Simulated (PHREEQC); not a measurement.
PHREEQC input (ion-association model, phreeqc.dat):

```
SOLUTION 1
  temp 25
  units mol/kgw
  pH 7 charge
  F 0.368164
  Si 0.033
  N(-3) 0.066
  B 4.1e-05
  S(6) 0.044
  C(4) 1 CO2(g) -3.4
END
```

Output (species under 1e-08 mol/kgw left out):

```
Initial solution 1.

-----------------------------Solution composition------------------------------

	Elements           Molality       Moles

	B                 4.100e-05   4.100e-05
	C(4)              1.301e-05   1.301e-05  Equilibrium with CO2(g)
	F                 3.682e-01   3.682e-01
	N(-3)             6.600e-02   6.600e-02
	S(6)              4.400e-02   4.400e-02
	Si                3.300e-02   3.300e-02

----------------------------Description of solution----------------------------

                                       pH  =   1.281      Charge balance
                                       pe  =   4.000
    Specific Conductance (µS/cm,  25°C)  = 24544
                        Density (g/cm³)  =   1.00446
                               Volume (L)  =   1.00910
                        Activity of water  =   0.994
                 Ionic strength (mol/kgw)  =   1.745e-01
                       Mass of water (kg)  =   1.000e+00
                 Total alkalinity (eq/kg)  =  -3.902e-01
                       Total CO2 (mol/kg)  =   1.301e-05
                       Temperature (°C)  =  25.00
                  Electrical balance (eq)  =  -3.101e-10
 Percent error, 100*(Cat-|An|)/(Cat+|An|)  =  -0.00
                               Iterations  =  18
                                  Total H  = 1.115345e+02
                                  Total O  = 5.568224e+01

----------------------------Distribution of species----------------------------

                                               Log       Log       Log    mole V
   Species          Molality    Activity  Molality  Activity     Gamma  cm³/mol

   H+              6.527e-02   5.241e-02    -1.185    -1.281    -0.095      0.00
   H2O             5.551e+01   9.937e-01     1.744    -0.003     0.000     18.07
B             4.100e-05
   BF4-            4.091e-05   3.078e-05    -4.388    -4.512    -0.124     (0)
   BF3OH-          8.807e-08   6.626e-08    -7.055    -7.179    -0.124     (0)
C(4)          1.301e-05
   CO2             1.301e-05   1.355e-05    -4.886    -4.868     0.017     34.43
F             3.682e-01
   HF              1.632e-01   1.699e-01    -0.787    -0.770     0.017     12.50
   SiF6-2          3.300e-02   1.031e-02    -1.481    -1.987    -0.505     44.03
   F-              3.012e-03   2.162e-03    -2.521    -2.665    -0.144     -0.95
   HF2-            1.874e-03   1.410e-03    -2.727    -2.851    -0.124     22.43
   BF4-            4.091e-05   3.078e-05    -4.388    -4.512    -0.124     (0)
   BF3OH-          8.807e-08   6.626e-08    -7.055    -7.179    -0.124     (0)
N(-3)         6.600e-02
   NH4+            6.295e-02   4.368e-02    -1.201    -1.360    -0.159     18.23
   NH4SO4-         3.055e-03   2.298e-03    -2.515    -2.639    -0.124     38.40
S(6)          4.400e-02
   HSO4-           2.766e-02   2.081e-02    -1.558    -1.682    -0.124     40.63
   SO4-2           1.329e-02   4.084e-03    -1.877    -2.389    -0.512     15.97
   NH4SO4-         3.055e-03   2.298e-03    -2.515    -2.639    -0.124     38.40
Si            3.300e-02
   SiF6-2          3.300e-02   1.031e-02    -1.481    -1.987    -0.505     44.03

------------------------------Saturation indices-------------------------------

  Phase               SI** log IAP   log K(298 K,   1 atm)

  Chalcedony       -7.51    -11.06   -3.55  SiO2
  CO2(g)           -3.40     -4.87   -1.47  CO2	 Pressure   0.0 atm, phi 1.000
  H2(g)           -10.61    -13.71   -3.10  H2
  H2O(g)           -1.51     -0.00    1.50  H2O
  NH3(g)          -11.12     -9.32    1.80  NH3
  O2(g)           -62.07    -64.96   -2.89  O2
  Quartz           -7.08    -11.06   -3.98  SiO2
  SiO2(a)          -8.35    -11.06   -2.71  SiO2

**For a gas, SI = log10(fugacity). Fugacity = pressure * phi / 1 atm.
  For ideal gases, phi = 1.
```

No solid was allowed to form. Species that the database lacks are ignored. SiF6-2 is the database's only silicon fluoride. Real BF4- forms and hydrolyses slowly; the run takes it at equilibrium. Rows of some solids may be left out of the saturation table. The pe isn't typed and stays at its default of 4, so the indices of metals, sulfur and redox gases mean little. The printed conductance leaves out ions that have no diffusion coefficient in the database.
